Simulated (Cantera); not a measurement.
Mixture: 10.6 % C₂H₄, 18.7 % O₂, 70.6 % N₂, at 1.00 atm, adiabatic and at constant volume. Ignition delay is the time to a rise of 400 K.

Model: GRI-Mech 3.0 (53 species, 325 reactions), integrated in Cantera. GRI-Mech 3.0 was tuned for natural gas; its chemistry of ethylene as a main component is partial and can be far from experiment. Where the delays flatten at high temperature, the 400 K rule measures the pace of heat release, not the induction time.

Problem. Predict: delay at 1225 K; delay at 1375 K; delay at 1525 K; delay at 1675 K; delay at 1825 K; apparent activation energy between 1675 and 1825 K.

Solution. 
```json
{
  "delay at 1225 K": "0.307 ms",
  "delay at 1375 K": "52.1 µs",
  "delay at 1525 K": "23.5 µs",
  "delay at 1675 K": "13.7 µs",
  "delay at 1825 K": "9.07 µs",
  "apparent activation energy between 1675 and 1825 K": "70 kJ/mol"
}
```
